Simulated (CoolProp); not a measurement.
A single-stage vapour-compression cycle with the fluid: evaporating at 307.15 K (dew point), condensing at 337.15 K (bubble point), superheat 2 K, subcooling 8 K, compressor efficiency 0.8, no pressure losses. The same conditions are run with several fluids, on thermodynamics alone (safety and materials aside).

The numbers come from the reference Helmholtz-energy equation of state of each fluid (1,2-dichloroethane: Thol 2015; n-butane: Bücker 2006; isobutane: Bücker 2006; ammonia: Gao 2020; CF3OCH3 (HFE-143m): Akasaka 2012; n-perfluoropentane: Gao 2022) in CoolProp.

```json
[
 {"fluid": "1,2-dichloroethane", "cooling COP": "…", "pressure ratio": "3.31", "discharge temperature (K)": "357.7", "refrigerating effect (kJ/kg)": "323", "volumetric capacity (kJ/m³)": "199"},
 {"fluid": "n-butane", "cooling COP": "7.52", "pressure ratio": "2.20", "discharge temperature (K)": "337.9", "refrigerating effect (kJ/kg)": "299", "volumetric capacity (kJ/m³)": "2370"},
 {"fluid": "isobutane", "cooling COP": "7.37", "pressure ratio": "2.11", "discharge temperature (K)": "337.7", "refrigerating effect (kJ/kg)": "266", "volumetric capacity (kJ/m³)": "…"},
 {"fluid": "ammonia", "cooling COP": "7.34", "pressure ratio": "…", "discharge temperature (K)": "378.3", "refrigerating effect (kJ/kg)": "1020", "volumetric capacity (kJ/m³)": "10300"},
 {"fluid": "CF3OCH3 (HFE-143m)", "cooling COP": "7.13", "pressure ratio": "2.11", "discharge temperature (K)": "342.2", "refrigerating effect (kJ/kg)": "138", "volumetric capacity (kJ/m³)": "4840"},
 {"fluid": "n-perfluoropentane", "cooling COP": "7.18", "pressure ratio": "2.58", "discharge temperature (K)": "337.1", "refrigerating effect (kJ/kg)": "66.9", "volumetric capacity (kJ/m³)": "…"}
]
```

Q: Fill in the missing entries.

A: 
- 1,2-dichloroethane, cooling COP: 7.90
- isobutane, volumetric capacity (kJ/m³): 3070
- ammonia, pressure ratio: 2.19
- n-perfluoropentane, volumetric capacity (kJ/m³): 959

The compression ends wet for: n-perfluoropentane.
